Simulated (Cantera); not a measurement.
A Cantera script and its output.

```python
import numpy as np
import cantera as ct

gas = ct.Solution("gri30.yaml")
gas.TPX = 1775, 15000, {'CH4': 1, 'H2O': 0.6}
inlet = ct.Reservoir(gas, clone=True)

reactor = ct.IdealGasConstPressureReactor(gas, energy="off", clone=False)
exhaust = ct.Reservoir(gas, clone=True)
tau = [2.3, 1.1, 0.54, 0.26, 0.13, 0.063, 0.031, 0.015, 0.0074, 0.0036][0]
for a, b in ((inlet, reactor), (reactor, exhaust)):
    ct.MassFlowController(a, b, mdot=lambda t: reactor.mass / tau)
net = ct.ReactorNet([reactor])
show = ['CH4', 'H2O', 'CO2', 'H2O2', 'CH2CO', 'C2H4']

rows = []
print(f"{'tau/s':>10s}{'T/K':>9s}" + "".join(f"{s:>11s}" for s in show))
for tau in [2.3, 1.1, 0.54, 0.26, 0.13, 0.063, 0.031, 0.015, 0.0074, 0.0036]:
    net.initial_time = 0.0
    net.advance(30 * tau)
    before = gas.X
    net.advance(40 * tau)
    drift = np.max(np.abs(gas.X - before) / (gas.X + 1e-9))
    rows.append([gas.T, *gas[show].X, drift])
    print(f"{tau:10.3e}{gas.T:9.1f}" + "".join(f"{x:11.3e}" for x in gas[show].X))
```

Output:

```
     tau/s      T/K        CH4        H2O        CO2       H2O2      CH2CO       C2H4
 2.300e+00   1775.0  2.018e-02  6.041e-02  3.174e-03  1.649e-13  1.335e-05  3.007e-04
 1.100e+00   1775.0  2.827e-02  9.028e-02  4.026e-03  3.670e-13  2.300e-05  3.723e-04
 5.400e-01   1775.0  3.916e-02  1.243e-01  4.389e-03  6.887e-13  3.638e-05  4.788e-04
 2.600e-01   1775.0  5.505e-02  1.614e-01  4.039e-03  1.133e-12  5.338e-05  6.600e-04
 1.300e-01   1775.0  7.676e-02  1.950e-01  3.098e-03  1.583e-12  6.975e-05  9.676e-04
 6.300e-02   1775.0  1.094e-01  2.255e-01  1.893e-03  1.984e-12  8.309e-05  1.578e-03
 3.100e-02   1775.0  1.543e-01  2.506e-01  9.316e-04  2.276e-12  8.959e-05  2.720e-03
 1.500e-02   1775.0  2.152e-01  2.737e-01  3.581e-04  2.524e-12  8.828e-05  4.831e-03
 7.400e-03   1775.0  2.882e-01  2.957e-01  1.158e-04  2.770e-12  7.835e-05  8.140e-03
 3.600e-03   1775.0  3.723e-01  3.186e-01  3.113e-05  3.017e-12  5.840e-05  1.255e-02
```

Cantera simulation using GRI-Mech 3.0 (53 species, 325 reactions); the numbers are that mechanism's predictions, not measurements. GRI-Mech 3.0 stops at C3 and has no aromatics, soot or wall deposition, so with more carbon than oxygen in the feed, carbon stays in small species such as C2H2 where larger ones or solid carbon would form.
